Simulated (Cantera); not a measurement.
An adiabatic, constant-volume homogeneous reactor starts with C2H4 : O2 : N2 = 1 : 3.9 : 14.6 (molar parts), equivalence ratio 0.77, at 1525 K and 5.50 bar. Integrator tolerance rtol = 1e-08.

Computed with Cantera and GRI-Mech 3.0 (53 species, 325 reactions). GRI-Mech 3.0 was tuned for natural gas; its chemistry of ethylene as a main component is partial and can be far from experiment. Above 3000 K some thermodynamic fits are extrapolated.

Problem. What does this change do: pressure from 5.50 bar to 27.0 bar?

Solution. 
```tsv
quantity	before	after
time of steepest temperature rise	7.45 µs	3.75 µs
temperature at 9.00 s	3036 K	3158 K
equilibrium temperature	3036 K	3158 K
x(C2H4) at 9.00 s	<1e-12 (gas-phase equilibrium <1e-12)	<1e-12 (gas-phase equilibrium <1e-12)
x(O2) at 9.00 s	0.0457 (gas-phase equilibrium 0.0457)	0.0421 (gas-phase equilibrium 0.0421)
x(CO2) at 9.00 s	0.0650 (gas-phase equilibrium 0.0650)	0.0730 (gas-phase equilibrium 0.0730)
x(O) at 9.00 s	0.00817 (gas-phase equilibrium 0.00817)	0.00517 (gas-phase equilibrium 0.00517)
x(CH4) at 9.00 s	<1e-12 (gas-phase equilibrium <1e-12)	<1e-12 (gas-phase equilibrium <1e-12)
```
The pressure lies above the range GRI-Mech 3.0 was tuned for (to about 10 atm).

Problem. What does this change do: initial temperature 1525 to 1000 K?

Solution. 
```tsv
quantity	before	after
time of steepest temperature rise	7.45 µs	0.124 s
temperature at 9.00 s	3036 K	2842 K
equilibrium temperature	3036 K	2842 K
x(C2H4) at 9.00 s	<1e-12 (gas-phase equilibrium <1e-12)	<1e-12 (gas-phase equilibrium <1e-12)
x(O2) at 9.00 s	0.0457 (gas-phase equilibrium 0.0457)	0.0430 (gas-phase equilibrium 0.0430)
x(CO2) at 9.00 s	0.0650 (gas-phase equilibrium 0.0650)	0.0828 (gas-phase equilibrium 0.0828)
x(O) at 9.00 s	0.00817 (gas-phase equilibrium 0.00817)	0.00334 (gas-phase equilibrium 0.00334)
x(CH4) at 9.00 s	<1e-12 (gas-phase equilibrium <1e-12)	<1e-12 (gas-phase equilibrium <1e-12)
```

Problem. What does this change do: constant pressure in place of constant volume?

Solution. 
```
quantity                                                            before                                    after
---------------------------------  ---------------------------------------  ---------------------------------------
time of steepest temperature rise                                  7.45 µs                                  8.01 µs
temperature at 9.00 s                                               3036 K                                   2836 K
equilibrium temperature                                             3036 K                                   2836 K
x(C2H4) at 9.00 s                    <1e-12 (gas-phase equilibrium <1e-12)    <1e-12 (gas-phase equilibrium <1e-12)
x(O2) at 9.00 s                      0.0457 (gas-phase equilibrium 0.0457)    0.0456 (gas-phase equilibrium 0.0456)
x(CO2) at 9.00 s                     0.0650 (gas-phase equilibrium 0.0650)    0.0740 (gas-phase equilibrium 0.0740)
x(O) at 9.00 s                     0.00817 (gas-phase equilibrium 0.00817)  0.00572 (gas-phase equilibrium 0.00572)
x(CH4) at 9.00 s                     <1e-12 (gas-phase equilibrium <1e-12)    <1e-12 (gas-phase equilibrium <1e-12)
```
